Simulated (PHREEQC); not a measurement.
## Buffer

Consider water at 25 °C with 76 mmol/kgw KH2PO4, 2.4 mmol/kgw K2HPO4 and 0.079 mmol/kgw NaCl. It is in equilibrium with CO2 at log p = 0 (atm). Otherwise closed; pH follows from the charge balance.

Equilibrium calculation in PHREEQC: ion-association model, wateq4f.dat.

No solid was allowed to form.

Task: Estimate the pH.

Result: pH 4.94.

Task: In which forms is P present?

Result: H2PO4- 99 %, HPO4-2 1.1 % of the P.

Species that the database lacks are ignored. H3PO4, which wateq4f.dat lacks, is added to it with the constant of phreeqc.dat.
